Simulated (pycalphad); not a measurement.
An equivalent pycalphad script:

```python
from pycalphad import Database, equilibrium, calculate, variables as v
import numpy as np
db = Database('COST507.tdb')
comps = ['AL', 'SI', 'C', 'VA']
phases = ['AL4C3', 'AL4SIC4', 'AL8SIC7', 'CSI', 'DIAMOND_A4', 'FCC_A1', 'GRAPHITE', 'LIQUID']
eq = equilibrium(db, comps, phases, {v.X('SI'): 0.0168, v.X('C'): 0.0212, v.T: np.arange(1850, 499, -25), v.P: 101325, v.N: 1}, output=['HM', 'SM'])
```

CALPHAD calculation (pycalphad, COST 507 light-alloy database (1999)), 1 atm. The database dates from 1999; later assessments differ in places, in temperatures and in the compounds included. Phase fractions are per mole of atoms.

Results at three of the temperatures:

```
T = 1325.00 K, P = 101325 Pa, N = 1 mol of atoms
G = -68733 J/mol, H = 39251 J/mol, S = 81.50 J/(mol K)  (SER reference)
chemical potentials (J/mol): Al -68322, Si -92881, C -68263
phase             fraction      x(Al)      x(Si)       x(C)
LIQUID              0.9506     0.9824     0.0176   8.43e-06
AL4C3               0.0494     0.5708    0.00064     0.4286
```

```
T = 1150.00 K, P = 101325 Pa, N = 1 mol of atoms
G = -54851 J/mol, H = 33758 J/mol, S = 77.05 J/(mol K)  (SER reference)
chemical potentials (J/mol): Al -54232, Si -72472, C -68979
phase             fraction      x(Al)      x(Si)       x(C)
LIQUID              0.9505     0.9824     0.0176   2.71e-07
AL4C3               0.0495     0.5709   0.000552     0.4286
```

```
T = 1125.00 K, P = 101325 Pa, N = 1 mol of atoms
G = -52933 J/mol, H = 32974 J/mol, S = 76.36 J/(mol K)  (SER reference)
chemical potentials (J/mol): Al -52285, Si -69612, C -69118
phase             fraction      x(Al)      x(Si)       x(C)
LIQUID              0.9505     0.9824     0.0176   1.52e-07
AL4C3               0.0495     0.5709   0.000539     0.4286
```

Changes of the phase set, refined by bisection:

| T (°C) | phases above | phases below |
|---|---|---|
| 759.0 | AL4C3 + LIQUID | AL4C3 + AL8SIC7 + LIQUID |
| 724.0 | AL4C3 + AL8SIC7 + LIQUID | AL8SIC7 + LIQUID |
| 651.3 | AL8SIC7 + LIQUID | AL8SIC7 + FCC_A1 + LIQUID |
| 604.5 | AL8SIC7 + FCC_A1 + LIQUID | AL4SIC4 + FCC_A1 + LIQUID |
| 591.7 | AL4SIC4 + FCC_A1 + LIQUID | AL4SIC4 + FCC_A1 |
| 551.3 | AL4SIC4 + FCC_A1 | AL4SIC4 + DIAMOND_A4 + FCC_A1 |
| 425 ± 1 | AL4SIC4 + DIAMOND_A4 + FCC_A1 | AL8SIC7 + DIAMOND_A4 + FCC_A1 |

Database names, with the compositions (at.%) that they take in these runs: AL4C3: Al 57 C 43; AL8SIC7: Al 50 C 44 Si 6; AL4SIC4: Al 44 C 44 Si 11. FCC_A1 is fcc; DIAMOND_A4 is diamond (Si).
